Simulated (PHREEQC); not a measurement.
PHREEQC input (ion-association model, wateq4f.dat):

```
SOLUTION 1
  temp 20
  units mol/kgw
  pH 7 charge
  N(5) 0.032
  Cl 0.028
  Na 0.028
END
```

Output (species under 1e-12 mol/kgw left out):

```
Initial solution 1.

-----------------------------Solution composition------------------------------

	Elements           Molality       Moles

	Cl                2.800e-02   2.800e-02
	N(5)              3.200e-02   3.200e-02
	Na                2.800e-02   2.800e-02

----------------------------Description of solution----------------------------

                                       pH  =   1.567      Charge balance
                                       pe  =   4.000
                        Activity of water  =   0.998
                 Ionic strength (mol/kgw)  =   6.000e-02
                       Mass of water (kg)  =   1.000e+00
                 Total alkalinity (eq/kg)  =  -3.200e-02
                       Temperature (°C)  =  20.00
                  Electrical balance (eq)  =   2.843e-11
 Percent error, 100*(Cat-|An|)/(Cat+|An|)  =   0.00
                               Iterations  =   8
                                  Total H  = 1.110444e+02
                                  Total O  = 5.560222e+01

----------------------------Distribution of species----------------------------

                                               Log       Log       Log    mole V
   Species          Molality    Activity  Molality  Activity     Gamma  cm³/mol

   H+              3.200e-02   2.712e-02    -1.495    -1.567    -0.072      0.00
   H2O             5.551e+01   9.980e-01     1.744    -0.001     0.000     18.05
Cl            2.800e-02
   Cl-             2.800e-02   2.246e-02    -1.553    -1.649    -0.096     (0)
N(5)          3.200e-02
   NO3-            3.200e-02   2.543e-02    -1.495    -1.595    -0.100     (0)
Na            2.800e-02
   Na+             2.800e-02   2.280e-02    -1.553    -1.642    -0.089     (0)

------------------------------Saturation indices-------------------------------

  Phase               SI** log IAP   log K(293 K,   1 atm)

  H2(g)           -11.13    -14.26   -3.13  H2
  H2O(g)           -1.64     -0.00    1.64  H2O
  Halite           -4.86     -3.29    1.57  NaCl
  O2(g)           -62.65    -65.50   -2.85  O2

**For a gas, SI = log10(fugacity). Fugacity = pressure * phi / 1 atm.
  For ideal gases, phi = 1.
```

No solid was allowed to form. Rows of some solids may be left out of the saturation table. The pe isn't typed and stays at its default of 4, so the indices of metals, sulfur and redox gases mean little.
